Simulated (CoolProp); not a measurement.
The fluid at 293.15 K and 0.572 MPa is compressed adiabatically to 0.914 MPa with isentropic efficiency 0.8. The same conditions are run with several fluids, on thermodynamics alone (safety and materials aside).

Computed with CoolProp (reference Helmholtz-energy equation of state of each fluid (ammonia: Gao 2020; nitrous oxide: Lemmon 2006; R1123: Akasaka 2020; carbonyl sulfide: Lemmon 2006; nitrogen: Span 2000)).

| fluid | work (kJ/kg) | final temperature (K) | final density (kg/m³) |
|---|---|---|---|
| ammonia | 82.4 | 332.5 | 6.02 |
| nitrous oxide | 33.0 | 331.8 | 15.1 |
| R1123 | 16.5 | 315.5 | 31.3 |
| carbonyl sulfide | 23.1 | 329.2 | 21.8 |
| nitrogen | 54.5 | 345.7 | 8.90 |
